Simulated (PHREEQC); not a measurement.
PHREEQC input (ion-association model, phreeqc.dat):

```
SOLUTION 1
  temp 25
  units mol/kgw
  pH 7 charge
  Cl 0.076
  Zn 0.038
  S(6) 0.071
END
```

Output:

```
Initial solution 1.

-----------------------------Solution composition------------------------------

	Elements           Molality       Moles

	Cl                7.600e-02   7.600e-02
	S(6)              7.100e-02   7.100e-02
	Zn                3.800e-02   3.800e-02

----------------------------Description of solution----------------------------

                                       pH  =   1.113      Charge balance
                                       pe  =   4.000
    Specific Conductance (µS/cm,  25°C)  = 36301
                        Density (g/cm³)  =   1.00619
                               Volume (L)  =   1.00592
                        Activity of water  =   0.995
                 Ionic strength (mol/kgw)  =   1.958e-01
                       Mass of water (kg)  =   1.000e+00
                 Total alkalinity (eq/kg)  =  -1.420e-01
                       Temperature (°C)  =  25.00
                  Electrical balance (eq)  =   8.639e-13
 Percent error, 100*(Cat-|An|)/(Cat+|An|)  =   0.00
                               Iterations  =  11
                                  Total H  = 1.111544e+02
                                  Total O  = 5.579022e+01

----------------------------Distribution of species----------------------------

                                               Log       Log       Log    mole V
   Species          Molality    Activity  Molality  Activity     Gamma  cm³/mol

   H+              9.661e-02   7.713e-02    -1.015    -1.113    -0.098      0.00
   OH-             1.843e-13   1.306e-13   -12.734   -12.884    -0.150     -3.51
   H2O             5.551e+01   9.954e-01     1.744    -0.002     0.000     18.07
Cl            7.600e-02
   Cl-             7.424e-02   5.324e-02    -1.129    -1.274    -0.144     18.45
   ZnCl+           1.617e-03   1.164e-03    -2.791    -2.934    -0.143    -14.36
   ZnCl2           6.203e-05   6.489e-05    -4.207    -4.188     0.020    102.03
   ZnCl3-          5.384e-06   3.876e-06    -5.269    -5.412    -0.143     15.85
   ZnCl4-2         3.447e-07   1.034e-07    -6.463    -6.985    -0.523    147.35
   ZnOHCl          1.766e-10   1.848e-10    -9.753    -9.733     0.020     (0)
H(0)          8.053e-14
   H2              4.026e-14   4.212e-14   -13.395   -13.375     0.020     28.61
O(0)          0.000e+00
   O2              0.000e+00   0.000e+00   -65.653   -65.633     0.020     30.40
S(6)          7.100e-02
   HSO4-           4.539e-02   3.392e-02    -1.343    -1.470    -0.126     40.65
   SO4-2           1.535e-02   4.523e-03    -1.814    -2.345    -0.531     16.06
   ZnSO4           8.232e-03   8.612e-03    -2.084    -2.065     0.020     21.71
   Zn(SO4)2-2      1.015e-03   3.166e-04    -2.993    -3.499    -0.506    -10.13
Zn            3.800e-02
   Zn+2            2.707e-02   8.122e-03    -1.568    -2.090    -0.523    -24.49
   ZnSO4           8.232e-03   8.612e-03    -2.084    -2.065     0.020     21.71
   ZnCl+           1.617e-03   1.164e-03    -2.791    -2.934    -0.143    -14.36
   Zn(SO4)2-2      1.015e-03   3.166e-04    -2.993    -3.499    -0.506    -10.13
   ZnCl2           6.203e-05   6.489e-05    -4.207    -4.188     0.020    102.03
   ZnCl3-          5.384e-06   3.876e-06    -5.269    -5.412    -0.143     15.85
   ZnCl4-2         3.447e-07   1.034e-07    -6.463    -6.985    -0.523    147.35
   ZnOHCl          1.766e-10   1.848e-10    -9.753    -9.733     0.020     (0)
   ZnOH+           1.538e-10   1.149e-10    -9.813    -9.940    -0.126     (0)
   Zn(OH)2         1.628e-17   1.703e-17   -16.788   -16.769     0.020     (0)
   Zn(OH)3-        9.299e-28   6.949e-28   -27.032   -27.158    -0.126     (0)
   Zn(OH)4-2       4.557e-39   1.421e-39   -38.341   -38.847    -0.506     (0)

------------------------------Saturation indices-------------------------------

  Phase               SI** log IAP   log K(298 K,   1 atm)

  H2(g)           -10.27    -13.38   -3.10  H2
  H2O(g)           -1.50     -0.00    1.50  H2O
  O2(g)           -62.74    -65.63   -2.89  O2
  Zn(OH)2(e)      -11.37      0.13   11.50  Zn(OH)2

**For a gas, SI = log10(fugacity). Fugacity = pressure * phi / 1 atm.
  For ideal gases, phi = 1.
```

Precipitation was switched off in this run. Rows of some solids may be left out of the saturation table. The pe isn't typed and stays at its default of 4, so the indices of metals, sulfur and redox gases mean little.
